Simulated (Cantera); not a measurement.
What does this Cantera script print?

```python
import numpy as np
import cantera as ct

gas_names = """
    F FO FO2 F2 F2O FS2F,fluorodisu H HF HOF HO2 HSO3F H2 H2F2 H2O H2O2 H2S H2SO4 H3F3 H4F4 H5F5 H6F6
    H7F7 O OH O2 O3 S SF SF2 SF3 SF4 SF5 SF6 SH SO SOF2 SO2 SO2F2 SO3 S2 S2F2,thiothiony S2O S8
""".split()
cond_names = """
    H2O(s) H2O(L) H2SO4(L) S(cr1) S(cr2) S(L)
""".split()


# ... load() reads the species with a 1 bar reference pressure and builds the phases ...
atoms = {
    'SF6': {'S': 1, 'F': 6},
    'H2O': {'H': 2, 'O': 1},
}
top_T = {}  # K; cautious upper limits of use, not melting points


# ... equilibrate(T, P, feed) seeds the gas with the atoms and calls Mixture.equilibrate('TP', solver="vcs", rtol=1e-11, max_steps=5000) ...
results = []
feed = {'SF6': 1, 'H2O': 7.7}  # mol
P = 1000  # Pa
for T in [1173, 1273, 1373, 1473, 1573, 1673, 1773, 1873, 1973, 2073]:
    mix = equilibrate(T, P, feed)
    results.append((T, P, feed, dict(zip(mix.species_names, mix.species_moles))))

top = {s: max(r[3][s] / sum(r[3][g] for g in gas_names) for r in results) for s in gas_names}
cols = sorted((s for s in top if top[s] > 1e-06), key=lambda s: -top[s])[:7]
seen = [c for c in cond_names if any(r[3].get(c, 0) > 1e-12 for r in results)]
print("log10 of partial pressures in bar; condensed amounts in mol")
print(f"{'T/K':>10s}" + "".join(f"{s[:9]:>10s}" for s in cols + seen))
for T, P, feed, n in results:
    ng = sum(n[g] for g in gas_names)
    print(f"{T:10.4g}" + "".join(f"{np.log10(max(n[s] / ng * P / 1e5, 1e-99)):10.3f}" for s in cols)
          + "".join(f"{n.get(c, 0):10.4g}" for c in seen))
```

Result:

```
log10 of partial pressures in bar; condensed amounts in mol
       T/K        HF       H2O       SO2        O2        OH        H2         H
      1173    -2.308    -2.414    -3.089    -3.390    -7.072    -8.864   -11.361
      1273    -2.308    -2.414    -3.088    -3.389    -6.503    -7.994   -10.144
      1373    -2.308    -2.414    -3.087    -3.388    -6.016    -7.248    -9.102
      1473    -2.308    -2.414    -3.087    -3.388    -5.595    -6.603    -8.199
      1573    -2.308    -2.415    -3.087    -3.389    -5.229    -6.039    -7.410
      1673    -2.308    -2.416    -3.087    -3.390    -4.906    -5.542    -6.715
      1773    -2.309    -2.417    -3.087    -3.391    -4.620    -5.101    -6.097
      1873    -2.309    -2.420    -3.088    -3.391    -4.366    -4.710    -5.545
      1973    -2.311    -2.426    -3.091    -3.387    -4.138    -4.362    -5.051
      2073    -2.313    -2.437    -3.097    -3.377    -3.933    -4.057    -4.609
```

These are equilibrium values from Cantera (NASA tables, ideal gas, pure condensed phases), not measurements of a reactor.
